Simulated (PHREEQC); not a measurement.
Consider water at 45 °C with 0.096 mol KBr and 0.00017 mol CuCl2 per kg of water. Closed to the air; pH follows from the charge balance.

Equilibrium calculation in PHREEQC: ion-association model, wateq4f.dat.

Q: Give the saturation index SI = log(IAP/K) of Atacamite (Cu2(OH)3Cl), Tenorite (CuO), Cu(OH)2 (Cu(OH)2), before anything precipitates. Which could form?

A: Atacamite -1.40; Tenorite +0.26; Cu(OH)2 -0.77. Supersaturated: Tenorite. (pH 5.68.)

Constants without temperature data keep their 25 °C values here.
